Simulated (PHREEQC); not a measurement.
NaOH is added in steps, without added water, to 1 kg of water holding 8.5 mmol/kgw HF, 0.91 mmol/kgw NH4F and 0.75 mmol/kgw H2SiF6, at 25 °C. Oxygen is held at 0.21 atm. No CO2 enters from the air. The run lets Chalcedony precipitate or redissolve, and no other solid.

Base run: PHREEQC, ion-association model, wateq4f.dat. Each further column changes one thing. The table gives pH.

```
NaOH added (mol)   base  NH4F from 0.00091 to 0.000455 mol/kgw  diluted 10-fold with water  HF from 0.0085 to 0.00765 mol/kgw  no solid may form
----------------  -----  -------------------------------------  --------------------------  ---------------------------------  -----------------
0                  2.60                                   2.57                        3.21                               2.62               2.60
0.00525            3.25                                   3.22                       11.54                               3.33               3.25
0.0105             4.47                                   4.45                       11.91                               4.56               4.47
0.01312            8.43                                   8.72                       12.01                               9.73               8.36
0.01837           11.51                                  11.56                       12.17                              11.60              11.51
0.02363           11.88                                  11.90                       12.28                              11.92              11.88
0.02888           12.08                                  12.09                       12.37                              12.10              12.08
0.0315            12.15                                  12.16                       12.40                              12.17              12.15
0.03675           12.26                                  12.27                       12.47                              12.28              12.26
0.042             12.35                                  12.36                       12.52                              12.36              12.35
```

SiF6-2 is the database's only silicon fluoride. In at least one series the solution becomes supersaturated in solids that the run did not let form, among them Chalcedony.
